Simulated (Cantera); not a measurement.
Predominance diagram of Li at 677 °C against the partial pressures of O2 and H2O (log10, bar). Standard-state values (1 bar) from the NASA 1993 polynomials, evaluated with Cantera. Candidates: Li(l), LiH(s), LiOH(l), Li2O(s). Only these pure phases compete in this equilibrium. Not in the tables: the peroxide.

```
log p(H2O) \ log p(O2)
        columns: -16, -14.9, -13.9, -12.8, -11.7, -10.7, -9.6, -8.5, -7.5, -6.4, -5.3, -4.3, -3.2, -2.1, -1.1, 0
      0  A A A A A A A A A A A A A A A A
   -1.3  B B B B B B B B B B B B B B B B
   -2.6  B B B B B B B B B B B B B B B B
   -3.9  B B B B B B B B B B B B B B B B
   -5.2  B B B B B B B B B B B B B B B B
   -6.5  B B B B B B B B B B B B B B B B
   -7.8  B B B B B B B B B B B B B B B B
   -9.1  B B B B B B B B B B B B B B B B
  -10.4  B B B B B B B B B B B B B B B B
  -11.7  B B B B B B B B B B B B B B B B
    -13  B B B B B B B B B B B B B B B B
```

A: LiOH(l); B: Li2O(s).
